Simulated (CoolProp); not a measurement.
The fluid at 371.92 K and 14.4 MPa is throttled through a valve to 1.69 MPa with no heat exchange. The same conditions are run with several fluids, on thermodynamics alone (safety and materials aside).

Values from CoolProp's reference Helmholtz-energy equation of state of each fluid (sulfur hexafluoride: Guder 2009; C3F8 (R218): Lemmon 2006; dry air: Lemmon 2000; CHF3 (R23): Penoncello 2003; normal hydrogen: Leachman 2009). Blends and air are pseudo-pure fits.

Rank sulfur hexafluoride, C3F8 (R218), dry air, CHF3 (R23), normal hydrogen by temperature change (K), highest first.

normal hydrogen (+5.5), dry air (-13.2), C3F8 (R218) (-46.9), sulfur hexafluoride (-70.0), CHF3 (R23) (-95.9)

```json
[
 {"fluid": "sulfur hexafluoride", "final phase": "gas", "final density (kg/m³)": "126"},
 {"fluid": "C3F8 (R218)", "final phase": "two-phase, vapour fraction 0.900", "final density (kg/m³)": "211"},
 {"fluid": "dry air", "final phase": "gas", "final density (kg/m³)": "16.4"},
 {"fluid": "CHF3 (R23)", "final phase": "gas", "final density (kg/m³)": "64.1"},
 {"fluid": "normal hydrogen", "final phase": "supercritical", "final density (kg/m³)": "1.08"}
]
```
